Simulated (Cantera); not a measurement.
Charge: 1 mol SiCl4, a varied amount of CH4, 1200 mol H2, equilibrated at 0.270 bar.

Method: chemical equilibrium by Gibbs-energy minimisation in Cantera with the NASA 1993 tables (ideal gas, pure condensed phases). Candidate condensed phases: C, C6H6, C7H8, C8H18, Si, SiC; 109 gas species. Mutual solubility and eutectic melting of coexisting phases are not modelled. The tables' values for SiCl3 are old estimates. Equilibrium is a limit: real reactors are often held back by kinetics, nucleation or transport.

Stable condensed phases, one row left out:

```
T in K \ n(CH4) in mol
         0.36 0.41 0.47 0.54 0.63 0.72 0.83 0.95  1.1  1.3  1.4  1.7
   2275     A    A    A    A    A    A    A    A    A    A    A    A
   2200     A    A    A    A    B    B    B    B    B    B    B    B
   2125     B    B    B    B    B    B    B    B    B    B    B    B
   2050     B    B    B    B    B    B    B    B    B    B    B    B
   1975     C    C    C    C    C    B    B    B    B    B    B    B
   1900     C    C    C    C    C    C    B    B    B    B    B    B
   1825     C    C    C    C    C    C    C    B    B    B    B    B
   1750     C    C    C    C    C    C    C    B    B    B    B    D
   1600     C    C    C    C    C    C    C    C    B    B    B    D
   1525     C    C    C    C    C    C    C    C    B    B    B    B
```

A: gas only; B: SiC; C: Si + SiC; D: C + SiC.

Task: Give the row for 1675 K.

Result: 0.36: Si + SiC; 0.41: Si + SiC; 0.47: Si + SiC; 0.54: Si + SiC; 0.63: Si + SiC; 0.72: Si + SiC; 0.83: Si + SiC; 0.95: SiC; 1.1: SiC; 1.3: SiC; 1.4: SiC; 1.7: C + SiC.
